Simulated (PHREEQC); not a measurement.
2.5 g of hydrous ferric oxide (600 m²/g; 0.2 weak and 0.005 strong sites per Fe, Dzombak-Morel constants, diffuse double layer) in 1 kg of water with 0.001 mol/kgw of an inert sodium salt and 0.02 mmol/kgw Na2SO4, at 25 °C; the pH is set by adding NaOH or the inert anion's acid. O2 is buffered at 0.21 atm. CO2 from the air is kept out. Precipitation was switched off in this run.

Base run: PHREEQC, ion-association model, wateq4f.dat. Each further column changes one thing. The table gives surface charge σ (C/m²).

```csv
pH,base,background salt from 0.001 to 0.0001 mol/kgw,oxide from 2.5 to 12 g/kgw,0.0059 mol/kgw BaCl2 added
4,0.144,0.118,0.209,0.251
4.75,0.074,0.048,0.110,0.164
5.5,0.035,0.018,0.048,0.096
5.88,0.023,0.011,0.029,0.070
6.62,0.010,0.004,0.011,0.036
7.38,0.003,0.001,0.004,0.015
8.12,0.000,0.000,0.000,0.002
8.5,-0.002,-0.001,-0.002,-0.003
9.25,-0.007,-0.003,-0.007,-0.007
10,-0.017,-0.009,-0.020,-0.008
```

 In at least one series the solution becomes supersaturated in solids that the run did not let form, among them Barite.
